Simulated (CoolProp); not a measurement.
The numbers come from the reference Helmholtz-energy equation of state, Akasaka 2012 in CoolProp.

Question: For CF3OCH3 (HFE-143m), give the phase and the cp (kJ/(kg K)), speed of sound (m/s), Joule-Thomson coefficient (K/MPa) at 303.6 K and 0.0123 MPa; 351.7 K and 7.2 MPa.

Answer: 
- 303.6 K and 0.0123 MPa: gas; cp 0.925, speed of sound 166, Joule-Thomson coefficient 22.7
- 351.7 K and 7.2 MPa: liquid; cp 1.61, speed of sound 367, Joule-Thomson coefficient 0.324
